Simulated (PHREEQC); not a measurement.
Alkaline etch or developer: an equilibrium model

Solution (25 °C): 0.015 mol/kgw KOH and 0.001 mol/kgw Na2SiO3. Closed to the air; pH follows from the charge balance.

Model: ion-association model, phreeqc.dat, run in PHREEQC.

Q: Give the saturation index SI = log(IAP/K) of Quartz (SiO2), SiO2(a) (SiO2), Chalcedony (SiO2), before anything precipitates. Which could form?

A: Quartz -1.44; SiO2(a) -2.71; Chalcedony -1.87. All of them are undersaturated. (pH 12.14.)
